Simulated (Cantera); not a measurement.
**Dilute partial oxidation**

An isothermal, constant-pressure homogeneous reactor starts with 0.416 % C₂H₄, 0.643 % O₂, 98.9 % N₂, at 1448 K and 9.87 atm.

Detailed kinetics in Cantera: GRI-Mech 3.0 (53 species, 325 reactions). GRI-Mech 3.0 was tuned for natural gas; its chemistry of ethylene as a main component is partial and can be far from experiment.

```
t (s)       x C₂H₄      x O₂   x CH₂O     x NO₂     x HCO
--------  --------  --------  -------  --------  --------
2.00e-5    0.00415   0.00643  9.07e-8    <1e-12   2.57e-9
6.54e-5    0.00204   0.00462  8.16e-5  5.20e-10   7.01e-7
0.000214  0.000640   0.00243  2.77e-5  9.27e-10   6.45e-8
0.000700  0.000213   0.00124  1.00e-5  7.43e-10   9.12e-9
0.00229    7.83e-5  0.000581  3.65e-6  4.36e-10   1.45e-9
0.00749    3.29e-5  0.000241  1.22e-6  1.76e-10  2.97e-10
0.0245     1.42e-5   8.49e-5  3.74e-7  5.20e-11  8.32e-11
0.0801     7.41e-6   2.30e-5  9.96e-8  1.12e-11  3.11e-11
0.262      6.21e-6   2.62e-6  2.18e-8    <1e-12  1.88e-11
0.857      6.69e-6   6.95e-9  1.10e-8    <1e-12  1.76e-11
2.80       7.53e-6    <1e-12  8.59e-9    <1e-12  1.77e-11
9.17       7.66e-6    <1e-12  6.76e-9    <1e-12  1.85e-11
30.0       6.43e-6    <1e-12  4.55e-9    <1e-12  2.07e-11
```
x: mole fraction; the columns are a selection and need not sum to one.

Equilibrium at this temperature and pressure: C₂H₄ <1e-12, O₂ <1e-12, CH₂O 1.58e-10, NO₂ <1e-12, HCO 2.86e-11 (gas phase only).
